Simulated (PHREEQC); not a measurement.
PHREEQC input (ion-association model, wateq4f.dat):

```
SOLUTION_SPECIES
  PO4-3 + 3H+ = H3PO4  # constants of phreeqc.dat
    -log_k 21.721
    -delta_h -10.1 kJ
SOLUTION 1
  temp 25
  units mmol/kgw
  pH 7 charge
  P 6.8
  K 52.8
  C(4) 23.36
  Na 40.72
  Cl 40
END
```

Output:

```
Initial solution 1.

-----------------------------Solution composition------------------------------

	Elements           Molality       Moles

	C(4)              2.336e-02   2.336e-02
	Cl                4.000e-02   4.000e-02
	K                 5.280e-02   5.280e-02
	Na                4.072e-02   4.072e-02
	P                 6.800e-03   6.800e-03

----------------------------Description of solution----------------------------

                                       pH  =  10.265      Charge balance
                                       pe  =   4.000
                        Activity of water  =   0.997
                 Ionic strength (mol/kgw)  =   1.093e-01
                       Mass of water (kg)  =   1.000e+00
                 Total alkalinity (eq/kg)  =   4.672e-02
                       Total CO2 (mol/kg)  =   2.336e-02
                       Temperature (°C)  =  25.00
                  Electrical balance (eq)  =  -4.799e-16
 Percent error, 100*(Cat-|An|)/(Cat+|An|)  =  -0.00
                               Iterations  =  11
                                  Total H  = 1.110265e+02
                                  Total O  = 5.560374e+01

----------------------------Distribution of species----------------------------

                                               Log       Log       Log    mole V
   Species          Molality    Activity  Molality  Activity     Gamma  cm³/mol

   OH-             2.434e-04   1.837e-04    -3.614    -3.736    -0.122     (0)
   H+              6.614e-11   5.434e-11   -10.180   -10.265    -0.085      0.00
   H2O             5.551e+01   9.973e-01     1.744    -0.001     0.000     18.07
C(4)          2.336e-02
   CO3-2           1.283e-02   4.819e-03    -1.892    -2.317    -0.425     (0)
   HCO3-           7.133e-03   5.584e-03    -2.147    -2.253    -0.106     (0)
   NaCO3-          3.311e-03   2.592e-03    -2.480    -2.586    -0.106     (0)
   NaHCO3          8.845e-05   9.071e-05    -4.053    -4.042     0.011     (0)
   CO2             6.672e-07   6.842e-07    -6.176    -6.165     0.011     (0)
Cl            4.000e-02
   Cl-             4.000e-02   3.030e-02    -1.398    -1.518    -0.121     (0)
H(0)          4.078e-32
   H2              2.039e-32   2.091e-32   -31.691   -31.680     0.011     (0)
K             5.280e-02
   K+              5.257e-02   3.983e-02    -1.279    -1.400    -0.121     (0)
   KHPO4-          2.257e-04   1.767e-04    -3.646    -3.753    -0.106     (0)
Na            4.072e-02
   Na+             3.716e-02   2.889e-02    -1.430    -1.539    -0.109     (0)
   NaCO3-          3.311e-03   2.592e-03    -2.480    -2.586    -0.106     (0)
   NaHPO4-         1.637e-04   1.282e-04    -3.786    -3.892    -0.106     (0)
   NaHCO3          8.845e-05   9.071e-05    -4.053    -4.042     0.011     (0)
O(0)          1.850e-29
   O2              9.248e-30   9.484e-30   -29.034   -29.023     0.011     (0)
P             6.800e-03
   HPO4-2          6.226e-03   2.275e-03    -2.206    -2.643    -0.437     (0)
   KHPO4-          2.257e-04   1.767e-04    -3.646    -3.753    -0.106     (0)
   PO4-3           1.818e-04   1.888e-05    -3.740    -4.724    -0.984     (0)
   NaHPO4-         1.637e-04   1.282e-04    -3.786    -3.892    -0.106     (0)
   H2PO4-          2.544e-06   1.992e-06    -5.594    -5.701    -0.106     (0)
   H3PO4           1.554e-14   1.594e-14   -13.809   -13.798     0.011     (0)

------------------------------Saturation indices-------------------------------

  Phase               SI** log IAP   log K(298 K,   1 atm)

  CO2(g)           -4.70     -6.16   -1.47  CO2
  H2(g)           -28.53    -31.68   -3.15  H2
  H2O(g)           -1.51     -0.00    1.51  H2O
  Halite           -4.64     -3.06    1.58  NaCl
  Nahcolite        -3.24     -3.79   -0.55  NaHCO3
  Natron           -4.10     -5.41   -1.31  Na2CO3:10H2O
  O2(g)           -26.13    -29.02   -2.89  O2
  Thermonatrite    -5.52     -5.40    0.12  Na2CO3:H2O
  Trona            -8.40     -9.19   -0.80  NaHCO3:Na2CO3:2H2O

**For a gas, SI = log10(fugacity). Fugacity = pressure * phi / 1 atm.
  For ideal gases, phi = 1.
```

This is a speciation only: nothing precipitates in the calculation. Complexes and solids missing from the database can't appear. H3PO4, which wateq4f.dat lacks, is added to it with the constant of phreeqc.dat. Rows of some solids may be left out of the saturation table. The pe isn't typed and stays at its default of 4, so the indices of metals, sulfur and redox gases mean little.
